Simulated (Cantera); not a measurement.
Predominance diagram of Fe at 975 K against the partial pressures of O2 and S2 (log10, bar). Cantera with NASA thermochemical tables; ideal gases at 1 bar, condensed phases pure. Candidates: Fe(α), FeO(s), FeS(s), FeS2(s), Fe2O3(s), Fe2(SO4)3(s), Fe3O4(s). Only these pure phases compete in this equilibrium. FeO, FeS: taken at fixed stoichiometry.

```
log p(S2) \ log p(O2)
        columns: -41, -38.3, -35.5, -32.8, -30.1, -27.3, -24.6, -21.9, -19.1, -16.4, -13.7, -10.9, -8.2, -5.5, -2.7, 0
      1  A A A A A A A A A A A A A A A A
   -1.6  B B B B B B B B B B A A A A A A
   -4.2  B B B B B B B B B C C A A A A A
   -6.8  B B B B B B B B B C C A A A A A
   -9.4  B B B B B B B B D C C E A A A A
    -12  F F F F F F F D D C C E A A A A
  -14.6  F F F F F F F D D C C E E A A A
  -17.2  F F F F F F F D D C C E E A A A
  -19.8  F F F F F F F D D C C E E E A A
  -22.4  F F F F F F F D D C C E E E A A
    -25  F F F F F F F D D C C E E E G A
```

A: out of reach (another gas would pass 10 bar, or a non-metal would condense); B: FeS(s); C: Fe3O4(s); D: FeO(s); E: Fe2O3(s); F: Fe(α); G: Fe2(SO4)3(s).
